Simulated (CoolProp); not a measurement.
A single-stage vapour-compression cycle with the fluid: evaporating at 201.15 K (dew point), condensing at 234.15 K (bubble point), superheat 2 K, subcooling 0 K, compressor efficiency 0.65, no pressure losses. The same conditions are run with several fluids, on thermodynamics alone (safety and materials aside).

Model: reference Helmholtz-energy equation of state of each fluid (CHF3 (R23): Penoncello 2003; R143a: Lemmon and Jacobsen 2000; chlorine: Thol 2021; propane: Lemmon 2009; R22: Kamei 1995; hydrogen sulfide: Lemmon 2006), in CoolProp.

```csv
fluid,cooling COP,pressure ratio,discharge temperature (K),refrigerating effect (kJ/kg),volumetric capacity (kJ/m³)
CHF3 (R23),3.32,4.19,292.6,189,(withheld)
R143a,3.48,5.57,277.0,(withheld),270
chlorine,3.31,6.12,380.1,277,154
propane,3.52,5.36,281.4,385,220
R22,3.45,6.13,(withheld),218,203
hydrogen sulfide,(withheld),4.97,352.2,496,546
```

### Question
Fill in the missing entries.

### Answer

- CHF3 (R23), volumetric capacity (kJ/m³): 1460
- R143a, refrigerating effect (kJ/kg): 201
- R22, discharge temperature (K): 309.6
- hydrogen sulfide, cooling COP: 3.36
